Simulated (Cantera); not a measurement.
Input: 1 mol Ti(OiPr)4, 0.83 mol C3H8, 45 mol N2, equilibrated at 1900 °C and 0.000200 bar.

Method: chemical equilibrium by Gibbs-energy minimisation in Cantera with the NASA 1993 tables (ideal gas, pure condensed phases). Candidate condensed phases: C, C6H6, C7H8, C8H18, H2O, Ti, TiC, TiN, TiO, TiO2, Ti2O3, Ti3O5, Ti4O7; 139 gas species. The feed counts by its element totals alone. TiC: taken at fixed stoichiometry. The numbers say what is thermodynamically allowed, not how fast it happens.

Base state: N2 0.626, H2 0.168, H 0.140, CO 0.0561, HCN 0.00894, HNC 0.000678, C2H2 (acetylene) 0.000370, CN 0.000252 (mole fractions); condensed: C(graphite) + TiC(s).

Question: What changes in the equilibrium state with this change: temperature from 1900 °C to 1625 °C?

Answer: 
| species | before | after |
|---|---|---|
| N2 | 0.626 | 0.667 |
| H2 | 0.168 | 0.242 |
| CO | 0.0561 | 0.0595 |
| H | 0.140 | 0.0272 |
| Ti | 8.28e-5 | 4.75e-7 |
| CN | 0.000252 | 8.01e-6 |
| C2H2 (acetylene) | 0.000370 | 9.10e-5 |
| C(graphite), mol | 8.74 | 9.20 |
| TiC(s), mol | 0.994 | 1.000 |

Question: What changes in the equilibrium state with this change: N2 from 45 to 190 mol?

Answer: 
| species | before | after |
|---|---|---|
| N2 | 0.626 | 0.865 |
| H | 0.140 | 0.0695 |
| H2 | 0.168 | 0.0415 |
| CO | 0.0561 | 0.0183 |
| Ti | 8.28e-5 | 8.28e-5 |
| C2H2 (acetylene) | 0.000370 | 9.15e-5 |
| HCN | 0.00894 | 0.00522 |
| HNC | 0.000678 | 0.000396 |
| C(graphite), mol | 8.74 | 8.16 |
| TiC(s), mol | 0.994 | 0.982 |
